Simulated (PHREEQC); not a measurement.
**Acid mine or pickling water: an equilibrium model**

Model water analysis in mmol/kgw, 25 °C, pH 4.06:

```tsv
constituent	mmol/kgw
Na	86.2
K	2.15
Ca	7.65
Mg	2.54
Cl	42.2
S(6)	32.2
Si	0.204
Ba	0.02
```

Cl is adjusted to close the charge balance.
Valence states are taken as typed.

Model: Pitzer model, pitzer.dat, run in PHREEQC.

Each row changes one thing in this solution. This is a speciation only: nothing precipitates in the calculation.

| case | ionic strength (mol/kgw) | HSO4- (mol/kgw) | H3SiO4- (mol/kgw) | SI of Gypsum (CaSO4:2H2O) | SI of SiO2(a) (SiO2) |
|---|---|---|---|---|---|
| as made | 0.151 | 9.12e-5 | 5.07e-10 | -0.25 | -1.02 |
| all concentrations times 4 at the same typed pH | 0.605 | 0.000191 | 2.78e-9 | +0.39 | -0.40 |
| temperature from 25 to 10 °C at the same typed pH | 0.151 | ? | 2.83e-10 | -0.21 | ? |
| Ca from 7.65 to 15.3 mmol/kgw | ? | 8.06e-5 | 5.24e-10 | ? | -1.02 |

### Question
Some entries are withheld; supply them.

### Answer

- temperature from 25 to 10 °C at the same typed pH, HSO4- (mol/kgw): 6.16e-5
- temperature from 25 to 10 °C at the same typed pH, SI of SiO2(a) (SiO2): -0.88
- Ca from 7.65 to 15.3 mmol/kgw, ionic strength (mol/kgw): 0.174
- Ca from 7.65 to 15.3 mmol/kgw, SI of Gypsum (CaSO4:2H2O): +0.01

Some of these states are supersaturated (in Barite, Gypsum, for instance). At this temperature some constants are extrapolated from 25 °C, and those without enthalpy data are left unchanged.
